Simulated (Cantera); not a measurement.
A perfectly stirred reactor is fed with CH₄ : CO₂ = 1 : 0.56 (molar parts), at 5.00 bar; it is held at 1923 K, and followed from long to short residence time.

Detailed kinetics in Cantera: GRI-Mech 3.0 (53 species, 325 reactions). GRI-Mech 3.0 stops at C3 and has no aromatics, soot or wall deposition, so with more carbon than oxygen in the feed, carbon stays in small species such as C2H2 where larger ones or solid carbon would form.

### Question
What does this change do: CO2 0.56 to 0.22 parts?

### Answer
```json
[
 {"quantity": "x(CH₄) at τ = 3.40 s", "before": "0.0134", "after": "0.0243"},
 {"quantity": "x(CO₂) at τ = 3.40 s", "before": "0.000332", "after": "4.72e-5"},
 {"quantity": "x(H₂O₂) at τ = 3.40 s", "before": "<1e-12", "after": "<1e-12"},
 {"quantity": "x(CH₂CO) at τ = 3.40 s", "before": "2.74e-6", "after": "2.08e-6"},
 {"quantity": "x(O₂) at τ = 3.40 s", "before": "<1e-12", "after": "<1e-12"},
 {"quantity": "x(CH₄) at τ = 0.110 s", "before": "0.0227", "after": "0.0318"},
 {"quantity": "x(CO₂) at τ = 0.110 s", "before": "0.00651", "after": "0.00126"},
 {"quantity": "x(H₂O₂) at τ = 0.110 s", "before": "<1e-12", "after": "<1e-12"},
 {"quantity": "x(CH₂CO) at τ = 0.110 s", "before": "1.43e-5", "after": "8.01e-6"},
 {"quantity": "x(O₂) at τ = 0.110 s", "before": "1.20e-11", "after": "<1e-12"}
]
```

### Question
What does this change do: CO2 0.56 to 0.18 parts?

### Answer
```
quantity                   before     after
-----------------------  --------  --------
x(CH₄) at τ = 3.40 s       0.0134    0.0261
x(CO₂) at τ = 3.40 s     0.000332   3.35e-5
x(H₂O₂) at τ = 3.40 s      <1e-12    <1e-12
x(CH₂CO) at τ = 3.40 s    2.74e-6   1.85e-6
x(O₂) at τ = 3.40 s        <1e-12    <1e-12
x(CH₄) at τ = 0.110 s      0.0227    0.0334
x(CO₂) at τ = 0.110 s     0.00651  0.000915
x(H₂O₂) at τ = 0.110 s     <1e-12    <1e-12
x(CH₂CO) at τ = 0.110 s   1.43e-5   6.86e-6
x(O₂) at τ = 0.110 s     1.20e-11    <1e-12
```
